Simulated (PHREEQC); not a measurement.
Model water analysis in mg/kgw, 25 °C, pH 6.09, pe 8.1: Na 8.49; K 2.83e-06; Ca 1.32; Mg 0.0921; Cl 3.72; S(6) as SO4 1.61; Alkalinity as HCO3 17.8; O(0) (dissolved oxygen) 0.0558; Ba 0.832; Zn 0.706.

Valence states are taken as typed.

All values are PHREEQC results (ion-association model, wateq4f.dat), not measurements.

```csv
quantity,before,after
ZnHCO3+ (mol/kgw),3.44e-7,1.27e-6
CaHCO3+ (mol/kgw),1.10e-7,4.19e-7
CaSO4 (mol/kgw),8.79e-8,3.20e-7
SI of Barite (BaSO4),-0.12,+0.44
SI of ZnCO3:H2O (ZnCO3:H2O),-2.55,-1.99
```

Problem. Name the change that produced these shifts.
A) Alkalinity from 17.8 to 8.9 mg/kgw
B) O(0) from 0.0558 to 0.112 mg/kgw
C) pH from 6.09 to 6.59 at the same alkalinity
D) all concentrations times 2 at the same typed pH
E) temperature from 25 to 20 °C at the same typed pH

Solution. D, all concentrations times 2 at the same typed pH

This is a speciation only: nothing precipitates in the calculation. Some of these states are supersaturated (in Barite, for instance).
